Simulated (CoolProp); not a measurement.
A single-stage vapour-compression cycle with the fluid: evaporating at 209.15 K (dew point), condensing at 254.15 K (bubble point), superheat 10 K, subcooling 0 K, compressor efficiency 0.9, no pressure losses. The same conditions are run with several fluids, on thermodynamics alone (safety and materials aside).

Values from CoolProp's reference Helmholtz-energy equation of state of each fluid (R1234yf: Lemmon 2022; R115: Lemmon 2016; R507A: Lemmon 2003; CH2F2 (R32): Tillner-Roth 1997; propane: Lemmon 2009; CH3F (R41): Lemmon 2006). Blends and air are pseudo-pure fits.

```
fluid        cooling COP  pressure ratio  discharge temperature (K)  refrigerating effect (kJ/kg)  volumetric capacity (kJ/m³)
-----------  -----------  --------------  -------------------------  ----------------------------  ---------------------------
R1234yf             3.47            9.54                      277.7                           152                          158
R115                3.38            8.04                      268.5                          98.3                          242
R507A               3.42            8.02                      284.5                           158                          357
CH2F2 (R32)         3.32            8.14                      346.0                           330                          499
propane             3.51            7.37                      292.1                           359                          303
CH3F (R41)          3.22            5.58                      335.2                           380                         1580
```
